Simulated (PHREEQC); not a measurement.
Model water analysis in mmol/kgw, 15 °C, pH 7.75, pe 1.9:

| constituent | mmol/kgw |
|---|---|
| Na | 295 |
| K | 11.1 |
| Ca | 2.52 |
| Mg | 3.95 |
| Cl | 272 |
| S(6) | 32.2 |
| Alkalinity (meq/kgw) | 0.00224 |
| N(-3) | 0.118 |

Cl is adjusted to close the charge balance.
Valence states are taken as typed.

Equilibrium calculation in PHREEQC: ion-association model, wateq4f.dat.

Question: Give the saturation index SI = log(IAP/K) of Mirabilite (Na2SO4:10H2O), Magnesite (MgCO3), before anything precipitates. Which could form?

Answer: Mirabilite -2.06; Magnesite -4.27. All of them are undersaturated. (pH 7.75.)
